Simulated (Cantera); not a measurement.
Input (Python, Cantera) and output of one run.

```python
import numpy as np
import cantera as ct

gas_names = [...]  # 109 gases of nasa_gas.yaml made of C, Cl, H, Si
cond_names = """
    C(gr) C6H6(L) C7H8(L) C8H18(L),n-octa Si(cr) Si(L) SiC(b)
""".split()


# ... load() reads the species with a 1 bar reference pressure and builds the phases ...
atoms = {
    'SiH2Cl2': {'Si': 1, 'H': 2, 'CL': 2},
    'C3H8': {'C': 3, 'H': 8},
    'H2': {'H': 2},
}
top_T = {'C(gr)': 4500, 'SiC(b)': 3050}  # K; cautious upper limits of use, not melting points


# ... equilibrate(T, P, feed) seeds the gas with the atoms and calls Mixture.equilibrate('TP', solver="vcs", rtol=1e-11, max_steps=5000) ...
results = []
P = 133.322  # Pa
for T in [1375, 1425, 1475, 1525, 1575, 1625, 1675, 1725, 1775, 1825, 1875, 1925, 1975, 2025]:
    for m in [0.0061, 0.0087, 0.012, 0.018, 0.026, 0.037, 0.052, 0.075, 0.11, 0.15, 0.22, 0.32, 0.45]:
        feed = {'SiH2Cl2': 1, 'C3H8': m, 'H2': 3.4}  # mol
        mix = equilibrate(T, P, feed)
        results.append((T, P, feed, dict(zip(mix.species_names, mix.species_moles))))

for T, P, feed, n in results:
    print(f"{T:7g} {feed['C3H8']:10.4g}  " + (" + ".join(c for c in cond_names if n.get(c, 0) > 1e-12) or "gas only"))
```

Result:

```
   1375     0.0061  Si(cr) + SiC(b)
   1375     0.0087  Si(cr) + SiC(b)
   1375      0.012  Si(cr) + SiC(b)
   1375      0.018  Si(cr) + SiC(b)
   1375      0.026  Si(cr) + SiC(b)
   1375      0.037  Si(cr) + SiC(b)
   1375      0.052  Si(cr) + SiC(b)
   1375      0.075  Si(cr) + SiC(b)
   1375       0.11  Si(cr) + SiC(b)
   1375       0.15  Si(cr) + SiC(b)
   1375       0.22  SiC(b)
   1375       0.32  SiC(b)
   1375       0.45  C(gr) + SiC(b)
   1425     0.0061  Si(cr) + SiC(b)
   1425     0.0087  Si(cr) + SiC(b)
   1425      0.012  Si(cr) + SiC(b)
   1425      0.018  Si(cr) + SiC(b)
   1425      0.026  Si(cr) + SiC(b)
   1425      0.037  Si(cr) + SiC(b)
   1425      0.052  Si(cr) + SiC(b)
   1425      0.075  Si(cr) + SiC(b)
   1425       0.11  Si(cr) + SiC(b)
   1425       0.15  Si(cr) + SiC(b)
   1425       0.22  SiC(b)
   1425       0.32  SiC(b)
   1425       0.45  C(gr) + SiC(b)
   1475     0.0061  Si(cr) + SiC(b)
   1475     0.0087  Si(cr) + SiC(b)
   1475      0.012  Si(cr) + SiC(b)
   1475      0.018  Si(cr) + SiC(b)
   1475      0.026  Si(cr) + SiC(b)
   1475      0.037  Si(cr) + SiC(b)
   1475      0.052  Si(cr) + SiC(b)
   1475      0.075  Si(cr) + SiC(b)
   1475       0.11  Si(cr) + SiC(b)
   1475       0.15  SiC(b)
   1475       0.22  SiC(b)
   1475       0.32  SiC(b)
   1475       0.45  C(gr) + SiC(b)
   1525     0.0061  Si(cr) + SiC(b)
   1525     0.0087  Si(cr) + SiC(b)
   1525      0.012  Si(cr) + SiC(b)
   1525      0.018  Si(cr) + SiC(b)
   1525      0.026  Si(cr) + SiC(b)
   1525      0.037  Si(cr) + SiC(b)
   1525      0.052  Si(cr) + SiC(b)
   1525      0.075  Si(cr) + SiC(b)
   1525       0.11  Si(cr) + SiC(b)
   1525       0.15  SiC(b)
   1525       0.22  SiC(b)
   1525       0.32  SiC(b)
   1525       0.45  C(gr) + SiC(b)
   1575     0.0061  Si(cr) + SiC(b)
   1575     0.0087  Si(cr) + SiC(b)
   1575      0.012  Si(cr) + SiC(b)
   1575      0.018  Si(cr) + SiC(b)
   1575      0.026  Si(cr) + SiC(b)
   1575      0.037  Si(cr) + SiC(b)
   1575      0.052  Si(cr) + SiC(b)
   1575      0.075  Si(cr) + SiC(b)
   1575       0.11  Si(cr) + SiC(b)
   1575       0.15  SiC(b)
   1575       0.22  SiC(b)
   1575       0.32  SiC(b)
   1575       0.45  C(gr) + SiC(b)
   1625     0.0061  Si(cr) + SiC(b)
   1625     0.0087  Si(cr) + SiC(b)
   1625      0.012  Si(cr) + SiC(b)
   1625      0.018  Si(cr) + SiC(b)
   1625      0.026  Si(cr) + SiC(b)
   1625      0.037  Si(cr) + SiC(b)
   1625      0.052  Si(cr) + SiC(b)
   1625      0.075  Si(cr) + SiC(b)
   1625       0.11  Si(cr) + SiC(b)
   1625       0.15  SiC(b)
   1625       0.22  SiC(b)
   1625       0.32  SiC(b)
   1625       0.45  C(gr) + SiC(b)
   1675     0.0061  Si(cr) + SiC(b)
   1675     0.0087  Si(cr) + SiC(b)
   1675      0.012  Si(cr) + SiC(b)
   1675      0.018  Si(cr) + SiC(b)
   1675      0.026  Si(cr) + SiC(b)
   1675      0.037  Si(cr) + SiC(b)
   1675      0.052  Si(cr) + SiC(b)
   1675      0.075  Si(cr) + SiC(b)
   1675       0.11  Si(cr) + SiC(b)
   1675       0.15  SiC(b)
   1675       0.22  SiC(b)
   1675       0.32  SiC(b)
   1675       0.45  C(gr) + SiC(b)
   1725     0.0061  Si(L) + SiC(b)
   1725     0.0087  Si(L) + SiC(b)
   1725      0.012  Si(L) + SiC(b)
   1725      0.018  Si(L) + SiC(b)
   1725      0.026  Si(L) + SiC(b)
   1725      0.037  Si(L) + SiC(b)
   1725      0.052  Si(L) + SiC(b)
   1725      0.075  Si(L) + SiC(b)
   1725       0.11  Si(L) + SiC(b)
   1725       0.15  SiC(b)
   1725       0.22  SiC(b)
   1725       0.32  C(gr) + SiC(b)
   1725       0.45  C(gr) + SiC(b)
   1775     0.0061  Si(L) + SiC(b)
   1775     0.0087  Si(L) + SiC(b)
   1775      0.012  Si(L) + SiC(b)
   1775      0.018  Si(L) + SiC(b)
   1775      0.026  Si(L) + SiC(b)
   1775      0.037  Si(L) + SiC(b)
   1775      0.052  Si(L) + SiC(b)
   1775      0.075  Si(L) + SiC(b)
   1775       0.11  Si(L) + SiC(b)
   1775       0.15  SiC(b)
   1775       0.22  SiC(b)
   1775       0.32  C(gr) + SiC(b)
   1775       0.45  C(gr) + SiC(b)
   1825     0.0061  Si(L) + SiC(b)
   1825     0.0087  Si(L) + SiC(b)
   1825      0.012  Si(L) + SiC(b)
   1825      0.018  Si(L) + SiC(b)
   1825      0.026  Si(L) + SiC(b)
   1825      0.037  Si(L) + SiC(b)
   1825      0.052  Si(L) + SiC(b)
   1825      0.075  Si(L) + SiC(b)
   1825       0.11  Si(L) + SiC(b)
   1825       0.15  SiC(b)
   1825       0.22  SiC(b)
   1825       0.32  C(gr) + SiC(b)
   1825       0.45  C(gr) + SiC(b)
   1875     0.0061  Si(L) + SiC(b)
   1875     0.0087  Si(L) + SiC(b)
   1875      0.012  Si(L) + SiC(b)
   1875      0.018  Si(L) + SiC(b)
   1875      0.026  Si(L) + SiC(b)
   1875      0.037  Si(L) + SiC(b)
   1875      0.052  Si(L) + SiC(b)
   1875      0.075  Si(L) + SiC(b)
   1875       0.11  Si(L) + SiC(b)
   1875       0.15  SiC(b)
   1875       0.22  SiC(b)
   1875       0.32  C(gr) + SiC(b)
   1875       0.45  C(gr) + SiC(b)
   1925     0.0061  Si(L) + SiC(b)
   1925     0.0087  Si(L) + SiC(b)
   1925      0.012  Si(L) + SiC(b)
   1925      0.018  Si(L) + SiC(b)
   1925      0.026  Si(L) + SiC(b)
   1925      0.037  Si(L) + SiC(b)
   1925      0.052  Si(L) + SiC(b)
   1925      0.075  Si(L) + SiC(b)
   1925       0.11  Si(L) + SiC(b)
   1925       0.15  SiC(b)
   1925       0.22  SiC(b)
   1925       0.32  C(gr) + SiC(b)
   1925       0.45  C(gr) + SiC(b)
   1975     0.0061  Si(L) + SiC(b)
   1975     0.0087  Si(L) + SiC(b)
   1975      0.012  Si(L) + SiC(b)
   1975      0.018  Si(L) + SiC(b)
   1975      0.026  Si(L) + SiC(b)
   1975      0.037  Si(L) + SiC(b)
   1975      0.052  Si(L) + SiC(b)
   1975      0.075  Si(L) + SiC(b)
   1975       0.11  SiC(b)
   1975       0.15  SiC(b)
   1975       0.22  SiC(b)
   1975       0.32  C(gr) + SiC(b)
   1975       0.45  C(gr) + SiC(b)
   2025     0.0061  Si(L) + SiC(b)
   2025     0.0087  Si(L) + SiC(b)
   2025      0.012  Si(L) + SiC(b)
   2025      0.018  Si(L) + SiC(b)
   2025      0.026  Si(L) + SiC(b)
   2025      0.037  Si(L) + SiC(b)
   2025      0.052  Si(L) + SiC(b)
   2025      0.075  SiC(b)
   2025       0.11  SiC(b)
   2025       0.15  SiC(b)
   2025       0.22  SiC(b)
   2025       0.32  C(gr) + SiC(b)
   2025       0.45  C(gr) + SiC(b)
```

Cantera equilibrium calculation (NASA polynomials, part measured and part estimated; ideal gas, pure solids and liquids). Mutual solubility and eutectic melting of coexisting phases are not modelled. The tables' values for SiCl3 are old estimates.
